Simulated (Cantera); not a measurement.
## Gas-phase reforming

A perfectly stirred reactor is fed with 63.3 % CH₄, 36.7 % H₂O, at 0.178 atm; it is held at 1850 K, and followed from long to short residence time.

Model: GRI-Mech 3.0 (53 species, 325 reactions), integrated in Cantera. GRI-Mech 3.0 stops at C3 and has no aromatics, soot or wall deposition, so with more carbon than oxygen in the feed, carbon stays in small species such as C2H2 where larger ones or solid carbon would form.

```
τ (s)     x CH₄   x H₂O   x CH₂CO    x HCO    x H₂O₂       x H
-------  ------  ------  --------  -------  --------  --------
1.4      0.0143  0.0400   1.06e-5  1.84e-8    <1e-12   0.00104
0.40     0.0254  0.0844   2.75e-5  2.32e-8    <1e-12  0.000976
0.11     0.0463   0.146   5.93e-5  3.82e-8  2.46e-12  0.000874
0.030    0.0870   0.205   9.41e-5  6.77e-8  4.46e-12  0.000735
0.0084    0.162   0.249  0.000108  1.12e-7  5.77e-12  0.000576
0.0023    0.287   0.289   8.90e-5  1.70e-7  6.73e-12  0.000398
0.00064   0.450   0.331   3.45e-5  2.01e-7  6.98e-12  0.000206
```
x: mole fraction; the columns are a selection and need not sum to one.
